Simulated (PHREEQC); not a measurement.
Part of a PHREEQC output (ion-association model, phreeqc.dat) (species under 1e-09 mol/kgw left out):

```
Initial solution 1.

-----------------------------Solution composition------------------------------

	Elements           Molality       Moles

	F                 1.133e-01   1.133e-01
	Na                3.300e-03   3.300e-03
	P                 9.200e-04   9.200e-04
	Si                3.100e-07   3.100e-07

----------------------------Description of solution----------------------------

                                       pH  =   2.105      Charge balance
                                       pe  =   4.000
    Specific Conductance (µS/cm,  35°C)  = 4186
                        Density (g/cm³)  =   0.99940
                               Volume (L)  =   1.00303
                        Activity of water  =   0.998
                 Ionic strength (mol/kgw)  =   1.194e-02
                       Mass of water (kg)  =   1.000e+00
                 Total alkalinity (eq/kg)  =  -1.109e-01
                       Temperature (°C)  =  35.00
                           Pressure (atm)  = 100.00
                  Electrical balance (eq)  =   4.553e-18
 Percent error, 100*(Cat-|An|)/(Cat+|An|)  =   0.00
                               Iterations  =  16
                                  Total H  = 1.111252e+02
                                  Total O  = 5.550990e+01

----------------------------Distribution of species----------------------------

                                               Log       Log       Log    mole V
   Species          Molality    Activity  Molality  Activity     Gamma  cm³/mol

   H+              8.655e-03   7.846e-03    -2.063    -2.105    -0.043      0.00
   H2O             5.551e+01   9.979e-01     1.744    -0.001     0.000     18.05
F             1.133e-01
   HF              9.857e-02   9.884e-02    -1.006    -1.005     0.001     13.06
   F-              8.289e-03   7.385e-03    -2.082    -2.132    -0.050     -0.96
   HF2-            3.215e-03   2.871e-03    -2.493    -2.542    -0.049     22.49
   NaF             1.202e-05   1.205e-05    -4.920    -4.919     0.001      7.86
   SiF6-2          3.100e-07   1.995e-07    -6.509    -6.700    -0.191     42.96
Na            3.300e-03
   Na+             3.288e-03   2.942e-03    -2.483    -2.531    -0.048     -0.60
   NaF             1.202e-05   1.205e-05    -4.920    -4.919     0.001      7.86
P             9.200e-04
   H3PO4           4.810e-04   4.823e-04    -3.318    -3.317     0.001     47.39
   H2PO4-          4.390e-04   3.938e-04    -3.358    -3.405    -0.047     32.89
   HPO4-2          5.656e-09   3.641e-09    -8.248    -8.439    -0.191      6.99
Si            3.100e-07
   SiF6-2          3.100e-07   1.995e-07    -6.509    -6.700    -0.191     42.96

------------------------------Saturation indices-------------------------------

  Phase               SI** log IAP   log K(308 K, 100 atm)

  Chalcedony      -11.74    -15.17   -3.43  SiO2
  H2(g)           -12.28    -15.45   -3.17  H2
  H2O(g)           -1.23     -0.00    1.22  H2O
  O2(g)           -55.44    -58.45   -3.01  O2
  Quartz          -11.34    -15.17   -3.83  SiO2
  SiO2(a)         -12.51    -15.17   -2.66  SiO2

**For a gas, SI = log10(fugacity). Fugacity = pressure * phi / 1 atm.
  For ideal gases, phi = 1.
```

Problem. What share of the P does its main species hold, and what mean charge does dissolved P carry?

Solution. H3PO4 holds 52 % of the P; over all its species the charge per P is -0.48.

No solid was allowed to form. Under pressure, the constants of complexes without a molar volume in the database are unreliable. SiF6-2 is the database's only silicon fluoride. Rows of some solids may be left out of the saturation table. The pe isn't typed and stays at its default of 4, so the indices of metals, sulfur and redox gases mean little. The printed conductance leaves out ions that have no diffusion coefficient in the database. Solids whose constants lack an enthalpy keep their 25 °C log K in the table. Solids without a molar volume get a wrong pressure term in the table.
